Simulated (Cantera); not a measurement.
Predominance diagram of V at 1025 K against the partial pressures of O2 and N2 (log10, bar). Source: NASA polynomial tables (part measured, part estimated), evaluated in Cantera. Candidates: V(s), VN(s), VO(s), V2O3(s), V2O4(s), V2O5(l). Only these pure phases compete in this equilibrium. VN, VO: taken at fixed stoichiometry. Not in the tables: V3O5 to V6O13, V2N.

**Question.** Which phase is stable at these pairs, and which metal-bearing vapour leads over it? (-14.9, -3.5); (-0.6, -7); (-19.7, -7); (-13.3, -8.8); (1, -12.2); (-24.5, -1.8); (-29.2, -1.8)

**Answer.** 
```json
[
 {"log p(O2)": "-14.9", "log p(N2)": "-3.5", "phase": "V2O3(s)", "chief vapour": "VO2", "log p (bar)": "-14.8"},
 {"log p(O2)": "-0.6", "log p(N2)": "-7", "phase": "V2O5(l)", "chief vapour": "VO2", "log p (bar)": "-15.1"},
 {"log p(O2)": "-19.7", "log p(N2)": "-7", "phase": "V2O3(s)", "chief vapour": "VO2", "log p (bar)": "-16.0"},
 {"log p(O2)": "-13.3", "log p(N2)": "-8.8", "phase": "V2O3(s)", "chief vapour": "VO2", "log p (bar)": "-14.4"},
 {"log p(O2)": "1", "log p(N2)": "-12.2", "phase": "V2O5(l)", "chief vapour": "VO2", "log p (bar)": "-15.5"},
 {"log p(O2)": "-24.5", "log p(N2)": "-1.8", "phase": "V2O3(s)", "chief vapour": "VO2", "log p (bar)": "-17.2"},
 {"log p(O2)": "-29.2", "log p(N2)": "-1.8", "phase": "VN(s)", "chief vapour": "VO2", "log p (bar)": "-21.6"}
]
```
